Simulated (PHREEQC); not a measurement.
PHREEQC input (ion-association model, wateq4f.dat):

```
SOLUTION 1
  temp 20
  units mmol/kgw
  pH 7 charge
  Cl 43.059
  Zn 16
  K 0.059
END
```

Output (species under 1e-08 mol/kgw left out):

```
Initial solution 1.

-----------------------------Solution composition------------------------------

	Elements           Molality       Moles

	Cl                4.306e-02   4.306e-02
	K                 5.900e-05   5.900e-05
	Zn                1.600e-02   1.600e-02

----------------------------Description of solution----------------------------

                                       pH  =   2.030      Charge balance
                                       pe  =   4.000
                        Activity of water  =   0.999
                 Ionic strength (mol/kgw)  =   5.770e-02
                       Mass of water (kg)  =   1.000e+00
                 Total alkalinity (eq/kg)  =  -1.100e-02
                       Temperature (°C)  =  20.00
                  Electrical balance (eq)  =   1.341e-10
 Percent error, 100*(Cat-|An|)/(Cat+|An|)  =   0.00
                               Iterations  =   9
                                  Total H  = 1.110234e+02
                                  Total O  = 5.550622e+01

----------------------------Distribution of species----------------------------

                                               Log       Log       Log    mole V
   Species          Molality    Activity  Molality  Activity     Gamma  cm³/mol

   H+              1.100e-02   9.339e-03    -1.959    -2.030    -0.071      0.00
   H2O             5.551e+01   9.988e-01     1.744    -0.001     0.000     18.05
Cl            4.306e-02
   Cl-             4.237e-02   3.409e-02    -1.373    -1.467    -0.094     (0)
   ZnCl+           6.504e-04   5.258e-04    -3.187    -3.279    -0.092     (0)
   ZnCl2           1.815e-05   1.839e-05    -4.741    -4.735     0.006     (0)
   ZnCl3-          8.441e-07   6.823e-07    -6.074    -6.166    -0.092     (0)
   ZnCl4-2         2.500e-08   1.120e-08    -7.602    -7.951    -0.349     (0)
K             5.900e-05
   K+              5.900e-05   4.748e-05    -4.229    -4.324    -0.094     (0)
Zn            1.600e-02
   Zn+2            1.533e-02   7.170e-03    -1.814    -2.145    -0.330     (0)
   ZnCl+           6.504e-04   5.258e-04    -3.187    -3.279    -0.092     (0)
   ZnCl2           1.815e-05   1.839e-05    -4.741    -4.735     0.006     (0)
   ZnCl3-          8.441e-07   6.823e-07    -6.074    -6.166    -0.092     (0)
   ZnCl4-2         2.500e-08   1.120e-08    -7.602    -7.951    -0.349     (0)

------------------------------Saturation indices-------------------------------

  Phase               SI** log IAP   log K(293 K,   1 atm)

  H2(g)           -12.06    -15.19   -3.13  H2
  H2O(g)           -1.64     -0.00    1.64  H2O
  O2(g)           -60.79    -63.65   -2.85  O2
  Zincite(c)       -9.50      1.91   11.41  ZnO
  Zn(OH)2-a       -10.54      1.91   12.45  Zn(OH)2
  Zn(OH)2-b        -9.84      1.91   11.75  Zn(OH)2
  Zn(OH)2-c       -10.29      1.91   12.20  Zn(OH)2
  Zn(OH)2-e        -9.59      1.91   11.50  Zn(OH)2
  Zn(OH)2-g        -9.80      1.91   11.71  Zn(OH)2
  Zn2(OH)3Cl      -14.87      0.33   15.20  Zn2(OH)3Cl
  Zn5(OH)8Cl2     -35.92      2.58   38.50  Zn5(OH)8Cl2
  ZnCl2           -12.33     -5.08    7.25  ZnCl2
  ZnMetal         -36.36    -10.14   26.22  Zn
  ZnO(a)           -9.40      1.91   11.31  ZnO

**For a gas, SI = log10(fugacity). Fugacity = pressure * phi / 1 atm.
  For ideal gases, phi = 1.
```

Precipitation was switched off in this run. Species that the database lacks are ignored. Rows of some solids may be left out of the saturation table. The pe isn't typed and stays at its default of 4, so the indices of metals, sulfur and redox gases mean little.
